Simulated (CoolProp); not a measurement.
The fluid at 281.14 K and 19 MPa flows at 24 m/s in a round tube of 25 mm bore and 0.25 µm roughness, fully developed (64/Re and Nu = 3.66 if laminar; Colebrook and Gnielinski if turbulent). The same conditions are run with several fluids, on thermodynamics alone (safety and materials aside).

Model: reference Helmholtz-energy equation of state of each fluid (C2F6 (R116): Lemmon 2006; R1234yf: Lemmon 2022; R11: Jacobsen 1992; CH2F2 (R32): Tillner-Roth 1997; ethane: Bücker 2006), in CoolProp.

| fluid | Reynolds number | Darcy friction factor | pressure drop (Pa/m) | heat-transfer coefficient (W/(m² K)) | mass flow (kg/h) |
|---|---|---|---|---|---|
| C2F6 (R116) | 4180000 | 0.00978 | 153000 | 26800 | 57500 |
| R1234yf | 2950000 | 0.0102 | 144000 | 27900 | 51900 |
| R11 | ___ | ___ | 200000 | ___ | 65900 |
| CH2F2 (R32) | 3770000 | 0.00989 | 124000 | 43700 | 46200 |
| ethane | ___ | 0.00999 | 51200 | 29700 | 18900 |

Q: Fill in the missing entries.

A: 
- R11, Reynolds number: 1510000
- R11, Darcy friction factor: 0.0112
- R11, heat-transfer coefficient (W/(m² K)): 22300
- ethane, Reynolds number: 3460000

Transport values come from each fluid's own correlations; those of C2F6 (R116), R1234yf, R11, CH2F2 (R32) are estimates that may be off by 10 % or more.
